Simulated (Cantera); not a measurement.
Standard-state values (1 bar) from the NASA 1993 polynomials, evaluated with Cantera. Values are per mole of reaction as written; species without (g) are pure solids or liquids, kept so even where they would boil at 1 bar.

Problem. Between 700 and 1100 K, where is each reaction favourable under standard conditions?
- 2 NH₃(g) + 2 Cr → 3 H₂(g) + 2 CrN

Solution. 
- 2 NH₃(g) + 2 Cr → 3 H₂(g) + 2 CrN: ΔG° is -178 kJ at 700 K and -212 kJ at 1100 K; it stays negative (K > 1). ΔH° is -112 kJ and ΔS° 91 J/K at 1100 K.
